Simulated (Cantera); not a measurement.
**Stirred combustor or abatement burner**

A perfectly stirred reactor is fed with C2H6 : O2 : N2 = 1 : 2.19 : 8.22 (molar parts), equivalence ratio 1.6, at 4.93 atm; it is adiabatic with a 548 K inlet, and is followed from long to short residence time, starting on the burning branch (τ in s: 0.045, 0.016, 0.006, 0.0022, 0.00081, 0.0003, 0.00011, 4e-05, 1.5e-05, 5.4e-06).

Computed with Cantera and GRI-Mech 3.0 (53 species, 325 reactions).

```json
[
 {"τ (s)": "0.045", "T (K)": "2076", "x C2H6": "1.20e-6", "x O2": "0.000107", "x OH": "8.64e-5", "x HO2": "3.49e-8", "x CO2": "0.0394", "x O": "4.57e-7", "x CH3": "9.61e-5"},
 {"τ (s)": "0.016", "T (K)": "2079", "x C2H6": "3.43e-6", "x O2": "0.000271", "x OH": "0.000101", "x HO2": "9.26e-8", "x CO2": "0.0403", "x O": "7.82e-7", "x CH3": "0.000191"},
 {"τ (s)": "0.0060", "T (K)": "2081", "x C2H6": "8.90e-6", "x O2": "0.000620", "x OH": "0.000126", "x HO2": "2.32e-7", "x CO2": "0.0412", "x O": "1.50e-6", "x CH3": "0.000333"},
 {"τ (s)": "0.0022", "T (K)": "2076", "x C2H6": "2.28e-5", "x O2": "0.00136", "x OH": "0.000166", "x HO2": "6.00e-7", "x CO2": "0.0417", "x O": "3.22e-6", "x CH3": "0.000540"},
 {"τ (s)": "0.00081", "T (K)": "2061", "x C2H6": "5.77e-5", "x O2": "0.00285", "x OH": "0.000223", "x HO2": "1.60e-6", "x CO2": "0.0413", "x O": "7.28e-6", "x CH3": "0.000820"},
 {"τ (s)": "0.00030", "T (K)": "2026", "x C2H6": "0.000154", "x O2": "0.00599", "x OH": "0.000289", "x HO2": "4.66e-6", "x CO2": "0.0391", "x O": "1.65e-5", "x CH3": "0.00119"},
 {"τ (s)": "0.00011", "T (K)": "1919", "x C2H6": "0.000614", "x O2": "0.0159", "x OH": "0.000282", "x HO2": "1.95e-5", "x CO2": "0.0321", "x O": "3.46e-5", "x CH3": "0.00167"},
 {"τ (s)": "4.0e-5", "T (K)": "548", "x C2H6": "0.0876", "x O2": "0.192", "x OH": "<1e-12", "x HO2": "<1e-12", "x CO2": "<1e-12", "x O": "<1e-12", "x CH3": "<1e-12"},
 {"τ (s)": "1.5e-5", "T (K)": "548", "x C2H6": "0.0876", "x O2": "0.192", "x OH": "<1e-12", "x HO2": "<1e-12", "x CO2": "<1e-12", "x O": "<1e-12", "x CH3": "<1e-12"},
 {"τ (s)": "5.4e-6", "T (K)": "548", "x C2H6": "0.0876", "x O2": "0.192", "x OH": "<1e-12", "x HO2": "<1e-12", "x CO2": "<1e-12", "x O": "<1e-12", "x CH3": "<1e-12"}
]
```
x: mole fraction; the columns are a selection and need not sum to one.
